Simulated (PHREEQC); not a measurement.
PHREEQC input (ion-association model, phreeqc.dat):

```
SOLUTION 1
  temp 25
  units mol/kgw
  pH 7 charge
  Cl 0.183
  Li 0.083
  Ba 0.05
  Br 9.4e-05
  K 9.4e-05
END
```

Output (species under 1e-08 mol/kgw left out):

```
Initial solution 1.

-----------------------------Solution composition------------------------------

	Elements           Molality       Moles

	Ba                5.000e-02   5.000e-02
	Br                9.400e-05   9.400e-05
	Cl                1.830e-01   1.830e-01
	K                 9.400e-05   9.400e-05
	Li                8.300e-02   8.300e-02

----------------------------Description of solution----------------------------

                                       pH  =   6.961      Charge balance
                                       pe  =   4.000
    Specific Conductance (µS/cm,  25°C)  = 17193
                        Density (g/cm³)  =   1.00821
                               Volume (L)  =   1.00569
                        Activity of water  =   0.995
                 Ionic strength (mol/kgw)  =   2.331e-01
                       Mass of water (kg)  =   1.000e+00
                 Total alkalinity (eq/kg)  =   1.662e-17
                       Temperature (°C)  =  25.00
                  Electrical balance (eq)  =  -1.037e-12
 Percent error, 100*(Cat-|An|)/(Cat+|An|)  =  -0.00
                               Iterations  =   4
                                  Total H  = 1.110124e+02
                                  Total O  = 5.550622e+01

----------------------------Distribution of species----------------------------

                                               Log       Log       Log    mole V
   Species          Molality    Activity  Molality  Activity     Gamma  cm³/mol

   H+              1.382e-07   1.094e-07    -6.859    -6.961    -0.101      0.00
   OH-             1.325e-07   9.201e-08    -6.878    -7.036    -0.158     -3.43
   H2O             5.551e+01   9.946e-01     1.744    -0.002     0.000     18.07
Ba            5.000e-02
   Ba+2            5.000e-02   1.355e-02    -1.301    -1.868    -0.567    -11.65
Br            9.400e-05
   Br-             9.400e-05   6.401e-05    -4.027    -4.194    -0.167     24.96
Cl            1.830e-01
   Cl-             1.830e-01   1.289e-01    -0.738    -0.890    -0.152     18.49
K             9.400e-05
   K+              9.400e-05   6.581e-05    -4.027    -4.182    -0.155      9.37
Li            8.300e-02
   Li+             8.300e-02   6.207e-02    -1.081    -1.207    -0.126     -1.00

------------------------------Saturation indices-------------------------------

  Phase               SI** log IAP   log K(298 K,   1 atm)

  H2(g)           -21.97    -25.07   -3.10  H2
  H2O(g)           -1.51     -0.00    1.50  H2O
  O2(g)           -39.35    -42.24   -2.89  O2
  Sylvite          -5.97     -5.07    0.90  KCl

**For a gas, SI = log10(fugacity). Fugacity = pressure * phi / 1 atm.
  For ideal gases, phi = 1.
```

No solid was allowed to form. Rows of some solids may be left out of the saturation table. The pe isn't typed and stays at its default of 4, so the indices of metals, sulfur and redox gases mean little.
